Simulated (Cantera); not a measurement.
What does this Cantera script print?

```python
import numpy as np
import cantera as ct

gas_names = """
    H HO2 H2 H2O H2O2 O OH O2 O3 Si SiH SiH2 SiH3 SiH4 SiO SiO2 Si2 Si3
""".split()
cond_names = """
    H2O(s) H2O(L) Si(cr) Si(L) SiO2(Lqz) SiO2(hqz) SiO2(L)
""".split()


# ... load() reads the species with a 1 bar reference pressure and builds the phases ...
atoms = {
    'SiO2': {'Si': 1, 'O': 2},
    'Si': {'Si': 1},
    'H2': {'H': 2},
}
top_T = {}  # K; cautious upper limits of use, not melting points


# ... equilibrate(T, P, feed) seeds the gas with the atoms and calls Mixture.equilibrate('TP', solver="vcs", rtol=1e-11, max_steps=5000) ...
results = []
P = 13332.2  # Pa
for T in [1575, 1625, 1675, 1725, 1775, 1825, 1875, 1925, 1975, 2025, 2075, 2125]:
    for m in [0.0017, 0.0027, 0.0043, 0.0068, 0.011, 0.017, 0.027, 0.043, 0.068, 0.11]:
        feed = {'SiO2': 1, 'Si': m, 'H2': 0.042}  # mol
        mix = equilibrate(T, P, feed)
        results.append((T, P, feed, dict(zip(mix.species_names, mix.species_moles))))

for T, P, feed, n in results:
    print(f"{T:7g} {feed['Si']:10.4g}  " + (" + ".join(c for c in cond_names if n.get(c, 0) > 1e-12) or "gas only"))
```

Output:

```
   1575     0.0017  Si(cr) + SiO2(hqz)
   1575     0.0027  Si(cr) + SiO2(hqz)
   1575     0.0043  Si(cr) + SiO2(hqz)
   1575     0.0068  Si(cr) + SiO2(hqz)
   1575      0.011  Si(cr) + SiO2(hqz)
   1575      0.017  Si(cr) + SiO2(hqz)
   1575      0.027  Si(cr) + SiO2(hqz)
   1575      0.043  Si(cr) + SiO2(hqz)
   1575      0.068  Si(cr) + SiO2(hqz)
   1575       0.11  Si(cr) + SiO2(hqz)
   1625     0.0017  Si(cr) + SiO2(hqz)
   1625     0.0027  Si(cr) + SiO2(hqz)
   1625     0.0043  Si(cr) + SiO2(hqz)
   1625     0.0068  Si(cr) + SiO2(hqz)
   1625      0.011  Si(cr) + SiO2(hqz)
   1625      0.017  Si(cr) + SiO2(hqz)
   1625      0.027  Si(cr) + SiO2(hqz)
   1625      0.043  Si(cr) + SiO2(hqz)
   1625      0.068  Si(cr) + SiO2(hqz)
   1625       0.11  Si(cr) + SiO2(hqz)
   1675     0.0017  Si(cr) + SiO2(hqz)
   1675     0.0027  Si(cr) + SiO2(hqz)
   1675     0.0043  Si(cr) + SiO2(hqz)
   1675     0.0068  Si(cr) + SiO2(hqz)
   1675      0.011  Si(cr) + SiO2(hqz)
   1675      0.017  Si(cr) + SiO2(hqz)
   1675      0.027  Si(cr) + SiO2(hqz)
   1675      0.043  Si(cr) + SiO2(hqz)
   1675      0.068  Si(cr) + SiO2(hqz)
   1675       0.11  Si(cr) + SiO2(hqz)
   1725     0.0017  SiO2(L)
   1725     0.0027  SiO2(L)
   1725     0.0043  Si(L) + SiO2(L)
   1725     0.0068  Si(L) + SiO2(L)
   1725      0.011  Si(L) + SiO2(L)
   1725      0.017  Si(L) + SiO2(L)
   1725      0.027  Si(L) + SiO2(L)
   1725      0.043  Si(L) + SiO2(L)
   1725      0.068  Si(L) + SiO2(L)
   1725       0.11  Si(L) + SiO2(L)
   1775     0.0017  SiO2(L)
   1775     0.0027  SiO2(L)
   1775     0.0043  SiO2(L)
   1775     0.0068  Si(L) + SiO2(L)
   1775      0.011  Si(L) + SiO2(L)
   1775      0.017  Si(L) + SiO2(L)
   1775      0.027  Si(L) + SiO2(L)
   1775      0.043  Si(L) + SiO2(L)
   1775      0.068  Si(L) + SiO2(L)
   1775       0.11  Si(L) + SiO2(L)
   1825     0.0017  SiO2(L)
   1825     0.0027  SiO2(L)
   1825     0.0043  SiO2(L)
   1825     0.0068  SiO2(L)
   1825      0.011  SiO2(L)
   1825      0.017  Si(L) + SiO2(L)
   1825      0.027  Si(L) + SiO2(L)
   1825      0.043  Si(L) + SiO2(L)
   1825      0.068  Si(L) + SiO2(L)
   1825       0.11  Si(L) + SiO2(L)
   1875     0.0017  SiO2(L)
   1875     0.0027  SiO2(L)
   1875     0.0043  SiO2(L)
   1875     0.0068  SiO2(L)
   1875      0.011  SiO2(L)
   1875      0.017  SiO2(L)
   1875      0.027  SiO2(L)
   1875      0.043  SiO2(L)
   1875      0.068  Si(L) + SiO2(L)
   1875       0.11  Si(L) + SiO2(L)
   1925     0.0017  SiO2(L)
   1925     0.0027  SiO2(L)
   1925     0.0043  SiO2(L)
   1925     0.0068  SiO2(L)
   1925      0.011  SiO2(L)
   1925      0.017  SiO2(L)
   1925      0.027  SiO2(L)
   1925      0.043  SiO2(L)
   1925      0.068  SiO2(L)
   1925       0.11  SiO2(L)
   1975     0.0017  SiO2(L)
   1975     0.0027  SiO2(L)
   1975     0.0043  SiO2(L)
   1975     0.0068  SiO2(L)
   1975      0.011  SiO2(L)
   1975      0.017  SiO2(L)
   1975      0.027  SiO2(L)
   1975      0.043  SiO2(L)
   1975      0.068  SiO2(L)
   1975       0.11  SiO2(L)
   2025     0.0017  SiO2(L)
   2025     0.0027  SiO2(L)
   2025     0.0043  SiO2(L)
   2025     0.0068  SiO2(L)
   2025      0.011  SiO2(L)
   2025      0.017  SiO2(L)
   2025      0.027  SiO2(L)
   2025      0.043  SiO2(L)
   2025      0.068  SiO2(L)
   2025       0.11  SiO2(L)
   2075     0.0017  SiO2(L)
   2075     0.0027  SiO2(L)
   2075     0.0043  SiO2(L)
   2075     0.0068  SiO2(L)
   2075      0.011  SiO2(L)
   2075      0.017  SiO2(L)
   2075      0.027  SiO2(L)
   2075      0.043  SiO2(L)
   2075      0.068  SiO2(L)
   2075       0.11  SiO2(L)
   2125     0.0017  SiO2(L)
   2125     0.0027  SiO2(L)
   2125     0.0043  SiO2(L)
   2125     0.0068  SiO2(L)
   2125      0.011  SiO2(L)
   2125      0.017  SiO2(L)
   2125      0.027  SiO2(L)
   2125      0.043  SiO2(L)
   2125      0.068  SiO2(L)
   2125       0.11  SiO2(L)
```

Equilibrium computed with Cantera from the NASA thermochemical tables; the gas is ideal and each condensed phase is pure. Each liquid is taken as pure. Mutual solubility and eutectic melting of coexisting phases are not modelled. The tables hold silica as quartz up to 1696 K and as liquid above; real silica turns to tridymite and cristobalite and melts near 1996 K.
